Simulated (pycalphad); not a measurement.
Source of the numbers: pycalphad with the COST 507 light-alloy database (1999); pressure 1 atm. The data set is of 1999 and partly superseded.

Task: Which phases does Mg-31 at.% Y hold at 480 K, with what compositions and amounts?

Result: MG24Y5 with 17.2 at.% Y and MG2Y with 33.3 at.% Y. The lever rule gives (31 − 17.2)/(33.3 − 17.2) = 0.86 of MG2Y and 0.14 of MG24Y5.

Task: Which phases does Mg-24 at.% Y hold at 653 K, with what compositions and amounts?

Result: MG24Y5 with 16.9 at.% Y and MG2Y with 33.3 at.% Y. The lever rule gives (24 − 16.9)/(33.3 − 16.9) = 0.43 of MG2Y and 0.57 of MG24Y5.

Task: Which phases does Mg-56 at.% Y hold at 913 K, with what compositions and amounts?

Result: MGY_GAMMA with 50.0 at.% Y and hcp with 90.3 at.% Y. The lever rule gives (56 − 50.0)/(90.3 − 50.0) = 0.15 of hcp and 0.85 of MGY_GAMMA.

Task: Which phases does Mg-27 at.% Y hold at 545 K, with what compositions and amounts?

Result: MG24Y5 with 17.1 at.% Y and MG2Y with 33.3 at.% Y. The lever rule gives (27 − 17.1)/(33.3 − 17.1) = 0.61 of MG2Y and 0.39 of MG24Y5.

Database names, with the compositions (at.%) that they take in these runs: MGY_GAMMA: Mg 50-53 Y 47-50; MG2Y: Mg 67 Y 33; MG24Y5: Mg 83-86 Y 14-17.
